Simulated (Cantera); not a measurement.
Input (Python, Cantera) and output of one run.

```python
import numpy as np
import cantera as ct

gas_names = """
    O2 N2
""".split()
cond_names = """
    Ti(b) TiN(s) TiO(a) TiO2(ru) Ti2O3(b) Ti3O5(b) Ti4O7(s)
""".split()


# ... load() reads the species with a 1 bar reference pressure and builds the phases ...
species = {s.name: s for s in load("nasa_gas.yaml", gas_names) + load("nasa_condensed.yaml", cond_names)}
T = 1225
g = {n: (s.thermo.h(T) - T * s.thermo.s(T)) / (ct.gas_constant * T * np.log(10)) for n, s in species.items()}
valid = cond_names  # the entries whose range holds T


def stable(la, lb):
    # potentials (over RT ln 10) of the two non-metals from log10 p(O2) and log10 p(N2) in bar
    mu = {}
    mu["O"] = (g["O2"] + la) / 2
    mu["N"] = (g["N2"] + lb) / 2
    cost = {}
    for n in valid:
        c = species[n].composition
        cost[n] = (g[n] - sum(c.get(e, 0) * m for e, m in mu.items())) / c["Ti"]
    return min(cost, key=cost.get)


results = []
for lb in [0, -1.5, -3, -4.5, -6, -7.5, -9, -10.5, -12, -13.5, -15]:
    row = [stable(la, lb) for la in [-33, -31.5, -30, -28.5, -27, -25.5, -24, -22.5, -21, -19.5, -18, -16.5, -15, -13.5, -12, -10.5, -9, -7.5, -6, -4.5, -3, -1.5, 0]]
    results.append(row)
    print(f"{lb:6.1f}  " + " ".join(f"{valid.index(n):x}" for n in row))
print("key: " + ", ".join(f"{i:x} {n}" for i, n in enumerate(valid)))
```

Result:

```
   0.0  1 1 1 1 1 1 1 1 3 3 3 3 3 3 3 3 3 3 3 3 3 3 3
  -1.5  1 1 1 1 1 1 1 1 3 3 3 3 3 3 3 3 3 3 3 3 3 3 3
  -3.0  1 1 1 1 1 1 1 6 3 3 3 3 3 3 3 3 3 3 3 3 3 3 3
  -4.5  1 1 1 1 1 1 5 6 3 3 3 3 3 3 3 3 3 3 3 3 3 3 3
  -6.0  1 1 1 1 1 1 5 6 3 3 3 3 3 3 3 3 3 3 3 3 3 3 3
  -7.5  1 1 1 1 1 4 5 6 3 3 3 3 3 3 3 3 3 3 3 3 3 3 3
  -9.0  1 1 1 1 4 4 5 6 3 3 3 3 3 3 3 3 3 3 3 3 3 3 3
 -10.5  1 1 1 1 4 4 5 6 3 3 3 3 3 3 3 3 3 3 3 3 3 3 3
 -12.0  1 1 1 2 4 4 5 6 3 3 3 3 3 3 3 3 3 3 3 3 3 3 3
 -13.5  1 1 2 2 4 4 5 6 3 3 3 3 3 3 3 3 3 3 3 3 3 3 3
 -15.0  1 2 2 2 4 4 5 6 3 3 3 3 3 3 3 3 3 3 3 3 3 3 3
key: 0 Ti(b), 1 TiN(s), 2 TiO(a), 3 TiO2(ru), 4 Ti2O3(b), 5 Ti3O5(b), 6 Ti4O7(s)
```

Cantera with NASA thermochemical tables; ideal gases at 1 bar, condensed phases pure. TiN, TiO: taken at fixed stoichiometry. Not in the tables: Magnéli phases beyond Ti4O7, Ti2N.
